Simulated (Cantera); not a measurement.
A Cantera script and its output.

```python
import numpy as np
import cantera as ct

gas = ct.Solution("gri30.yaml")
gas.TPX = 1025, 110000, {'C2H6': 0.0039, 'O2': 0.011, 'N2': 1}
reactor = ct.IdealGasConstPressureReactor(gas, energy="off", clone=False)
net = ct.ReactorNet([reactor])
net.rtol, net.atol = 1e-08, 1e-18
show = ['C2H6', 'O2', 'C2H2', 'N2O', 'CH2', 'H2O2']
times = np.geomspace(7e-05, 30, 14)

steps = ct.SolutionArray(gas, extra=["t"])
rows = []
print(f"{'t/s':>10s}{'T/K':>9s}{'P/Pa':>11s}" + "".join(f"{s:>11s}" for s in show))
for t in times:
    while net.time < t:
        t_next = net.step()
        steps.append(gas.state, t=t_next)
    rows.append([np.interp(t, steps.t, y) for y in (steps.T, steps.P, *steps(*show).X.T)])
    print(f"{t:10.3e}{rows[-1][0]:9.1f}{rows[-1][1]:11.4g}" + "".join(f"{x:11.3e}" for x in rows[-1][2:]))
rate = np.gradient(steps.T, steps.t)
print("integrator steps:", len(steps.t))
if steps.T.max() > steps.T[0] + 200:
    print(f"time of steepest temperature rise: {steps.t[rate.argmax()]:.4e} s")
gas.TPX = 1025, 110000, {'C2H6': 0.0039, 'O2': 0.011, 'N2': 1}
gas.equilibrate("TP")
print(f"equilibrium (TP): T = {gas.T:.1f} K  " + "  ".join(f"{s} {gas[s].X[0]:.3e}" for s in show))
```

Output:

```
       t/s      T/K       P/Pa       C2H6         O2       C2H2        N2O        CH2       H2O2
 7.000e-05   1025.0    1.1e+05  3.843e-03  1.084e-02  5.936e-21  5.821e-19  1.660e-19  6.648e-21
 1.898e-04   1025.0    1.1e+05  3.843e-03  1.084e-02  2.379e-19  7.045e-18  1.498e-18  3.244e-18
 5.147e-04   1025.0    1.1e+05  3.843e-03  1.084e-02  8.545e-18  1.077e-16  1.158e-17  1.003e-15
 1.396e-03   1025.0    1.1e+05  3.843e-03  1.084e-02  2.741e-16  1.705e-15  7.099e-17  1.805e-13
 3.785e-03   1025.0    1.1e+05  3.843e-03  1.084e-02  7.734e-15  2.656e-14  3.222e-16  1.963e-11
 1.026e-02   1025.0    1.1e+05  3.842e-03  1.084e-02  1.605e-13  3.588e-13  8.543e-16  1.102e-09
 2.783e-02   1025.0    1.1e+05  3.841e-03  1.084e-02  2.342e-12  3.662e-12  1.412e-15  2.302e-08
 7.546e-02   1025.0    1.1e+05  3.834e-03  1.083e-02  6.465e-11  2.995e-11  3.524e-15  2.375e-07
 2.046e-01   1025.0    1.1e+05  3.700e-03  1.078e-02  1.664e-08  2.583e-10  2.390e-14  3.147e-06
 5.549e-01   1025.0    1.1e+05  1.343e-05  2.373e-03  1.010e-05  5.650e-09  8.691e-10  2.252e-07
 1.505e+00   1025.0    1.1e+05  6.165e-08  5.909e-05  5.272e-08  1.953e-08  6.820e-12  2.895e-10
 4.080e+00   1025.0    1.1e+05  3.258e-08  2.154e-05  1.787e-07  1.479e-08  8.835e-13  7.043e-11
 1.106e+01   1025.0    1.1e+05  1.375e-08  7.615e-06  2.956e-07  1.049e-08  1.290e-13  1.743e-11
 3.000e+01   1025.0    1.1e+05  5.170e-09  2.495e-06  3.692e-07  6.674e-09  1.675e-14  3.441e-12
integrator steps: 2718
equilibrium (TP): T = 1025.0 K  C2H6 2.524e-21  O2 1.770e-19  C2H2 3.562e-19  N2O 3.953e-18  CH2 5.755e-24  H2O2 1.380e-20
```

Detailed kinetics in Cantera: GRI-Mech 3.0 (53 species, 325 reactions).
